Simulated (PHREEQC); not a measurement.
1 g of hydrous ferric oxide (600 m²/g; 0.2 weak and 0.005 strong sites per Fe, Dzombak-Morel constants, diffuse double layer) in 1 kg of water with 0.001 mol/kgw of an inert sodium salt and 2.4e-05 mol ZnSO4, 0.00079 mol NaH2PO4 and 2.8e-05 mol CdCl2, at 25 °C; the pH is set by adding NaOH or the inert anion's acid. Oxygen is held at 0.21 atm. No CO2 enters from the air. Nothing may precipitate in this run.

Base run: PHREEQC, ion-association model, wateq4f.dat. Each further column changes one thing. The table gives P sorbed (%).

```tsv
pH	base	no electrostatic term (-no_edl)	background salt from 0.001 to 0.0001 mol/kgw	oxide from 1 to 5 g/kgw
3	100.0	97.2	100.0	100.0
3.67	100.0	___	100.0	100.0
4.33	100.0	97.5	100.0	100.0
5	100.0	97.7	100.0	100.0
5.67	100.0	98.3	100.0	100.0
6.33	100.0	___	100.0	100.0
7	99.7	99.6	99.7	100.0
7.67	97.5	99.7	97.5	100.0
8.33	82.7	99.6	___	99.7
9	50.5	99.2	50.4	94.8
9.67	19.1	97.7	18.8	___
10.33	3.2	91.4	___	13.1
11	0.3	___	0.3	1.4
```

Q: Complete the blanks.

A: 
- 3.67, no electrostatic term (-no_edl): 97.4
- 6.33, no electrostatic term (-no_edl): 99.1
- 8.33, background salt from 0.001 to 0.0001 mol/kgw: 82.8
- 9.67, oxide from 1 to 5 g/kgw: 58.7
- 10.33, background salt from 0.001 to 0.0001 mol/kgw: 3.0
- 11, no electrostatic term (-no_edl): 70.4

H3PO4, which wateq4f.dat lacks, is added to it with the constant of phreeqc.dat. The database has no phosphate complexes of Zn, Cd. The oxide is taken as insoluble; below pH 4 it would dissolve.
